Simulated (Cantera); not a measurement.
Cantera with NASA thermochemical tables; ideal gases at 1 bar, condensed phases pure. Values are per mole of reaction as written; species without (g) are pure solids or liquids, kept so even where they would boil at 1 bar.

5 HgO + NH3(g) → NO2(g) + 5 Hg + 3 OH(g), with ΔH° = 652.1 kJ and ΔS° = 627.4 J/K at 300 K.

**Question.** How far is the shortcut ΔG° ≈ ΔH°(300 K) − T·ΔS°(300 K) from the full temperature-dependent value at 423, 498, 573, 648, 723 K?

**Answer.** 
```tsv
T (K)	shortcut (kJ)	full (kJ)	difference (kJ)	difference in log10 K
423	386.7	386.7	0.0	0.00
498	339.7	339.9	-0.2	0.02
573	292.6	293.5	-0.8	0.08
648	245.6	247.4	-1.8	0.15
723	198.5	201.8	-3.3	0.24
```
The shortcut ignores the heat-capacity change of the reaction.
